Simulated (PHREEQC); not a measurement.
PHREEQC input (ion-association model, phreeqc.dat):

```
SOLUTION 1
  temp 25
  units mol/kgw
  pH 7 charge
  N(5) 0.129
  Al 0.043
END
```

Output (species under 1e-10 mol/kgw left out):

```
Initial solution 1.

-----------------------------Solution composition------------------------------

	Elements           Molality       Moles

	Al                4.300e-02   4.300e-02
	N(5)              1.290e-01   1.290e-01

----------------------------Description of solution----------------------------

                                       pH  =   3.429      Charge balance
                                       pe  =   4.000
    Specific Conductance (µS/cm,  25°C)  = 10871
                        Density (g/cm³)  =   1.00406
                               Volume (L)  =   1.00509
                        Activity of water  =   0.997
                 Ionic strength (mol/kgw)  =   2.571e-01
                       Mass of water (kg)  =   1.000e+00
                 Total alkalinity (eq/kg)  =  -1.097e-14
                       Temperature (°C)  =  25.00
                  Electrical balance (eq)  =   1.791e-13
 Percent error, 100*(Cat-|An|)/(Cat+|An|)  =   0.00
                               Iterations  =  12
                                  Total H  = 1.110134e+02
                                  Total O  = 5.589369e+01

----------------------------Distribution of species----------------------------

                                               Log       Log       Log    mole V
   Species          Molality    Activity  Molality  Activity     Gamma  cm³/mol

   H+              4.722e-04   3.721e-04    -3.326    -3.429    -0.103      0.00
   H2O             5.551e+01   9.971e-01     1.744    -0.001     0.000     18.07
Al            4.300e-02
   Al+3            4.253e-02   4.982e-03    -1.371    -2.303    -0.931    -40.71
   AlOH+2          4.646e-04   1.326e-04    -3.333    -3.877    -0.545    -26.87
   Al(OH)2+        3.810e-06   2.784e-06    -5.419    -5.555    -0.136     (0)
   Al(OH)3         1.036e-09   1.099e-09    -8.985    -8.959     0.026     (0)
N(5)          1.290e-01
   NO3-            1.290e-01   8.673e-02    -0.889    -1.062    -0.172     29.96

------------------------------Saturation indices-------------------------------

  Phase               SI** log IAP   log K(298 K,   1 atm)

  Al(OH)3(a)       -2.82      7.98   10.80  Al(OH)3
  Gibbsite         -0.13      7.98    8.11  Al(OH)3
  H2(g)           -14.91    -18.01   -3.10  H2
  H2O(g)           -1.50     -0.00    1.50  H2O
  O2(g)           -53.47    -56.37   -2.89  O2

**For a gas, SI = log10(fugacity). Fugacity = pressure * phi / 1 atm.
  For ideal gases, phi = 1.
```

This is a speciation only: nothing precipitates in the calculation. Rows of some solids may be left out of the saturation table. The pe isn't typed and stays at its default of 4, so the indices of metals, sulfur and redox gases mean little.
